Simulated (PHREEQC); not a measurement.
Predominance of Ca at 25 °C: total Ca 4e-05 mol/kgw, in an inert sodium salt; pH is set by adding NaOH or an inert acid, and the ionic strength runs from 0.10 to 0.72 mol/kgw over the map. No CO2 enters from the air. The second axis is log10 of total P in mol/kgw; Ca is present as Ca, under 0.21 atm of O2. Only these solids could form: Portlandite, Hydroxyapatite.  Each point names the form that holds most of the Ca.

All values are PHREEQC results (ion-association model, wateq4f.dat), not measurements.

```
log total P | pH from 4 to 13 in steps of 0.75
  -1.2 | A A A A C B B B B B B B B
 -1.53 | A A A A A B B B B B B B B
 -1.87 | A A A A A B B B B B B B B
  -2.2 | A A A A A B B B B B B B B
 -2.53 | A A A A A A B B B B B B B
 -2.87 | A A A A A A B B B B B B B
  -3.2 | A A A A A A B B B B B B B
 -3.53 | A A A A A A A B B B B B B
 -3.87 | A A A A A A A B B B B B B
  -4.2 | A A A A A A A B B B B B B
 -4.53 | A A A A A A A A B B B B B
 -4.87 | A A A A A A A A A B B B B
  -5.2 | A A A A A A A A A A A A A
```

Key: A = Ca+2, B = Hydroxyapatite (solid), C = CaHPO4 (aq).

Phases and species missing from the database can't appear, and slow reactions may keep a real system off this map. H3PO4, which wateq4f.dat lacks, is added to it with the constant of phreeqc.dat.
